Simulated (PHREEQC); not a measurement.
PHREEQC input (ion-association model, phreeqc.dat):

```
SOLUTION 1
  temp 25
  units mol/kgw
  pH 7 charge
  N(5) 0.0332
  Cu(2) 0.016
  B 0.12
END
```

Output (species under 1e-08 mol/kgw left out):

```
Initial solution 1.

-----------------------------Solution composition------------------------------

	Elements           Molality       Moles

	B                 1.200e-01   1.200e-01
	Cu(2)             1.600e-02   1.600e-02
	N(5)              3.320e-02   3.320e-02

----------------------------Description of solution----------------------------

                                       pH  =   2.989      Charge balance
                                       pe  =   4.000
    Specific Conductance (µS/cm,  25°C)  = 3766
                        Density (g/cm³)  =   1.00224
                               Volume (L)  =   1.00824
                        Activity of water  =   0.997
                 Ionic strength (mol/kgw)  =   4.920e-02
                       Mass of water (kg)  =   1.000e+00
                 Total alkalinity (eq/kg)  =  -1.200e-03
                       Temperature (°C)  =  25.00
                  Electrical balance (eq)  =   1.584e-16
 Percent error, 100*(Cat-|An|)/(Cat+|An|)  =   0.00
                               Iterations  =  13
                                  Total H  = 1.113736e+02
                                  Total O  = 5.596582e+01

----------------------------Distribution of species----------------------------

                                               Log       Log       Log    mole V
   Species          Molality    Activity  Molality  Activity     Gamma  cm³/mol

   H+              1.200e-03   1.025e-03    -2.921    -2.989    -0.068      0.00
   H2O             5.551e+01   9.971e-01     1.744    -0.001     0.000     18.07
B             1.200e-01
   H3BO3           1.200e-01   1.214e-01    -0.921    -0.916     0.005     39.23
   H2BO3-          8.284e-08   6.810e-08    -7.082    -7.167    -0.085     (0)
Cu(2)         1.600e-02
   Cu+2            1.600e-02   7.749e-03    -1.796    -2.111    -0.315    -26.12
   CuOH+           9.219e-08   7.535e-08    -7.035    -7.123    -0.088     (0)
N(5)          3.320e-02
   NO3-            3.320e-02   2.681e-02    -1.479    -1.572    -0.093     29.67

------------------------------Saturation indices-------------------------------

  Phase               SI** log IAP   log K(298 K,   1 atm)

  H2(g)           -14.03    -17.13   -3.10  H2
  H2O(g)           -1.50     -0.00    1.50  H2O
  O2(g)           -55.23    -58.13   -2.89  O2

**For a gas, SI = log10(fugacity). Fugacity = pressure * phi / 1 atm.
  For ideal gases, phi = 1.
```

No solid was allowed to form. Rows of some solids may be left out of the saturation table. The pe isn't typed and stays at its default of 4, so the indices of metals, sulfur and redox gases mean little.
